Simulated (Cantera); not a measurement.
Cantera run:

```python
import numpy as np
import cantera as ct

gas_names = """
    C CH CH2 CH3 CH2OH CH3O CH4 CH3OH CO CO2 COOH C2 C2H CHCO,ketyl C2H2,acetylene C2H2,vinylidene
    CH2CO,ketene C2H3,vinyl CH3CO,acetyl C2H4 C2H4O,ethylen CH3CHO,ethanal CH3COOH (HCOOH)2 C2H5 C2H6
    CH3OCH3 C2H5OH C2O C3 C3H3,propargyl C3H4,allene C3H4,propyne C3H4,cyclo- C3H5,allyl C3H6,propylene
    C3H6,cyclo- C3H6O C3H7,n-propyl C3H7,i-propyl C3H8 C3H8O,1propanol C3H8O,2propanol C3O2 C4 C4H2
    C4H4,1,3-cyclo- C4H6,butadiene C4H6,2-butyne C4H6,cyclo- C4H8,1-butene C4H8,cis2-buten
    C4H8,tr2-butene C4H8,isobutene C4H8,cyclo- (CH3COOH)2 C4H9,n-butyl C4H9,i-butyl C4H9,s-butyl
    C4H9,t-butyl C4H10,isobutane C4H10,n-butane C5 C5H6,1,3cyclo- C5H8,cyclo- C5H10,1-pentene
    C5H10,cyclo- C5H11,pentyl C5H11,t-pentyl C5H12,n-pentane C5H12,i-pentane CH3C(CH3)2CH3 C6H2
    C6H5,phenyl C6H5O,phenoxy C6H6 C6H5OH,phenol C6H10,cyclo- C6H12,1-hexene C6H12,cyclo- C6H13,n-hexyl
    C7H7,benzyl C7H8 C7H8O,cresol C7H14,1-heptene C7H15,n-heptyl C7H16,n-heptane C8H8,styrene
    C8H10,ethylbenz C8H16,1-octene C8H17,n-octyl C8H18,isooctane C8H18,n-octane C9H19,n-nonyl
    C10H8,naphthale C10H21,n-decyl C12H9,o-bipheny C12H10,bipheny H HCO HO2 H2 HCHO,formaldehy HCOOH H2O
    H2O2 O OH O2 O3 Si SiC SiC2 SiC4H12 SiH SiH2 SiH3 SiH4 SiO SiO2 Si2 Si2C Si3
""".split()
cond_names = """
    C(gr) C6H6(L) C7H8(L) C8H18(L),n-octa H2O(s) H2O(L) Si(cr) Si(L) SiC(b) SiO2(Lqz) SiO2(hqz) SiO2(L)
""".split()


def load(file, names, dense=False):
    # The tables refer to 1 bar. Condensed volumes are neglected.
    table = {s.name: s for s in ct.Species.list_from_file(file)}
    out = []
    for n in names:
        d = dict(table[n].input_data)
        d["thermo"] = dict(d["thermo"], **{"reference-pressure": 1e5})
        if dense:
            d["equation-of-state"] = {"model": "constant-volume", "density": "1e6 g/cm^3"}
        out.append(ct.Species.from_dict(d))
    return out


gas = ct.Solution(thermo="ideal-gas", species=load("nasa_gas.yaml", gas_names))
cond = {s.name: ct.Solution(thermo="fixed-stoichiometry", species=[s], name=s.name)
        for s in load("nasa_condensed.yaml", cond_names, dense=True)}
atoms = {
    'SiC': {'Si': 1, 'C': 1},
    'CO2': {'C': 1, 'O': 2},
    'H2': {'H': 2},
}
top_T = {'C(gr)': 4500, 'SiC(b)': 3050}  # K; cautious upper limits of use, not melting points


def equilibrate(T, P, feed):
    n = {}
    for name, mol in feed.items():
        for a, k in atoms[name].items():
            n[a] = n.get(a, 0.0) + k * mol
    gas.TPX = T, P, n
    mass = sum(n.values()) * gas.mean_molecular_weight
    gas.equilibrate("TP")
    valid = [c for c in cond.values() if c.min_temp <= T <= top_T.get(c.name, c.max_temp)]
    mix = ct.Mixture([(gas, mass / gas.mean_molecular_weight)] + [(c, 0.0) for c in valid])
    mix.T, mix.P = T, P
    mix.equilibrate("TP", solver="vcs", rtol=1e-11, max_steps=5000)
    return mix


results = []
feed = {'SiC': 1, 'CO2': 1.4, 'H2': 950}  # mol
for P in [0.1, 0.6, 3.6, 22, 130, 770, 4600, 28000, 170000, 1000000]:
    for T in [1273, 1323, 1373, 1423, 1473, 1523, 1573, 1623, 1673, 1723, 1773, 1823, 1873]:
        mix = equilibrate(T, P, feed)
        results.append((T, P, feed, dict(zip(mix.species_names, mix.species_moles))))

for T, P, feed, n in results:
    print(f"{T:7g} {P:10.4g}  " + (" + ".join(c for c in cond_names if n.get(c, 0) > 1e-12) or "gas only"))
```

Output:

```
   1273        0.1  SiC(b)
   1323        0.1  SiC(b)
   1373        0.1  SiC(b)
   1423        0.1  SiC(b)
   1473        0.1  SiC(b)
   1523        0.1  gas only
   1573        0.1  gas only
   1623        0.1  gas only
   1673        0.1  gas only
   1723        0.1  gas only
   1773        0.1  gas only
   1823        0.1  gas only
   1873        0.1  gas only
   1273        0.6  SiC(b)
   1323        0.6  SiC(b)
   1373        0.6  SiC(b)
   1423        0.6  SiC(b)
   1473        0.6  SiC(b)
   1523        0.6  SiC(b)
   1573        0.6  gas only
   1623        0.6  gas only
   1673        0.6  gas only
   1723        0.6  gas only
   1773        0.6  gas only
   1823        0.6  gas only
   1873        0.6  gas only
   1273        3.6  SiC(b)
   1323        3.6  SiC(b)
   1373        3.6  SiC(b)
   1423        3.6  SiC(b)
   1473        3.6  SiC(b)
   1523        3.6  SiC(b)
   1573        3.6  SiC(b)
   1623        3.6  SiC(b)
   1673        3.6  gas only
   1723        3.6  gas only
   1773        3.6  gas only
   1823        3.6  gas only
   1873        3.6  gas only
   1273         22  SiC(b)
   1323         22  SiC(b)
   1373         22  SiC(b)
   1423         22  SiC(b)
   1473         22  SiC(b)
   1523         22  SiC(b)
   1573         22  SiC(b)
   1623         22  SiC(b)
   1673         22  SiC(b)
   1723         22  SiC(b)
   1773         22  gas only
   1823         22  gas only
   1873         22  gas only
   1273        130  SiC(b) + SiO2(hqz)
   1323        130  SiC(b)
   1373        130  SiC(b)
   1423        130  SiC(b)
   1473        130  SiC(b)
   1523        130  SiC(b)
   1573        130  SiC(b)
   1623        130  SiC(b)
   1673        130  SiC(b)
   1723        130  SiC(b)
   1773        130  SiC(b)
   1823        130  SiC(b)
   1873        130  gas only
   1273        770  SiC(b) + SiO2(hqz)
   1323        770  SiC(b) + SiO2(hqz)
   1373        770  SiC(b)
   1423        770  SiC(b)
   1473        770  SiC(b)
   1523        770  SiC(b)
   1573        770  SiC(b)
   1623        770  SiC(b)
   1673        770  SiC(b)
   1723        770  SiC(b)
   1773        770  SiC(b)
   1823        770  SiC(b)
   1873        770  SiC(b)
   1273       4600  SiC(b) + SiO2(hqz)
   1323       4600  SiC(b) + SiO2(hqz)
   1373       4600  SiC(b) + SiO2(hqz)
   1423       4600  SiC(b) + SiO2(hqz)
   1473       4600  SiC(b)
   1523       4600  SiC(b)
   1573       4600  SiC(b)
   1623       4600  SiC(b)
   1673       4600  SiC(b)
   1723       4600  SiC(b)
   1773       4600  SiC(b)
   1823       4600  SiC(b)
   1873       4600  SiC(b)
   1273    2.8e+04  SiO2(hqz)
   1323    2.8e+04  SiC(b) + SiO2(hqz)
   1373    2.8e+04  SiC(b) + SiO2(hqz)
   1423    2.8e+04  SiC(b) + SiO2(hqz)
   1473    2.8e+04  SiC(b) + SiO2(hqz)
   1523    2.8e+04  SiC(b)
   1573    2.8e+04  SiC(b)
   1623    2.8e+04  SiC(b)
   1673    2.8e+04  SiC(b)
   1723    2.8e+04  SiC(b)
   1773    2.8e+04  SiC(b)
   1823    2.8e+04  SiC(b)
   1873    2.8e+04  SiC(b)
   1273    1.7e+05  SiO2(hqz)
   1323    1.7e+05  SiO2(hqz)
   1373    1.7e+05  SiO2(hqz)
   1423    1.7e+05  SiO2(hqz)
   1473    1.7e+05  SiC(b) + SiO2(hqz)
   1523    1.7e+05  SiC(b) + SiO2(hqz)
   1573    1.7e+05  SiC(b) + SiO2(hqz)
   1623    1.7e+05  SiC(b)
   1673    1.7e+05  SiC(b)
   1723    1.7e+05  SiC(b)
   1773    1.7e+05  SiC(b)
   1823    1.7e+05  SiC(b)
   1873    1.7e+05  SiC(b)
   1273      1e+06  SiO2(hqz)
   1323      1e+06  SiO2(hqz)
   1373      1e+06  SiO2(hqz)
   1423      1e+06  SiO2(hqz)
   1473      1e+06  SiO2(hqz)
   1523      1e+06  SiO2(hqz)
   1573      1e+06  SiO2(hqz)
   1623      1e+06  SiO2(hqz)
   1673      1e+06  SiC(b) + SiO2(hqz)
   1723      1e+06  SiC(b) + SiO2(L)
   1773      1e+06  gas only
   1823      1e+06  gas only
   1873      1e+06  gas only
```

Equilibrium computed with Cantera from the NASA thermochemical tables; the gas is ideal and each condensed phase is pure. Mutual solubility and eutectic melting of coexisting phases are not modelled. The tables hold silica as quartz up to 1696 K and as liquid above; real silica turns to tridymite and cristobalite and melts near 1996 K.
